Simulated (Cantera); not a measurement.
**Reactions in the system H-N-O-Sr**

Cantera with NASA thermochemical tables; ideal gases at 1 bar, condensed phases pure. Values are per mole of reaction as written; species without (g) are pure solids or liquids, kept so even where they would boil at 1 bar.

6 SrO + 2 NH₃(g) = N₂(g) + 3 H₂O₂(g) + 6 Sr

| T (K) | ΔH° (kJ) | ΔS° (J/K) | ΔG° (kJ) | log10 K | condensed phases |
|---|---|---|---|---|---|
| 300 | 3235.2 | 506.3 | 3083.3 | -536.84 | SrO(s), Sr(s) |
| 423 | 3231.4 | 495.9 | 3021.7 | -373.13 | SrO(s), Sr(s) |
| 623 | 3224.4 | 482.3 | 2923.9 | -245.15 | SrO(s), Sr(s) |
| 823 | 3222.1 | 478.2 | 2828.5 | -179.52 | SrO(s), Sr(s) |
| 1023 | 3213.2 | 468.6 | 2733.8 | -139.59 | SrO(s), Sr(s) |
| 1223 | 3258.2 | 511.9 | 2632.1 | -112.41 | SrO(s), Sr(l) |
| 1423 | 3254.3 | 509.1 | 2529.9 | -92.87 | SrO(s), Sr(l) |
| 1623 | 3249.1 | 505.6 | 2428.5 | -78.16 | SrO(s), Sr(l) |
| 1823 | 3242.3 | 501.7 | 2327.7 | -66.70 | SrO(s), Sr(l) |
| 2023 | 3234.1 | 497.4 | 2227.8 | -57.52 | SrO(s), Sr(l) |
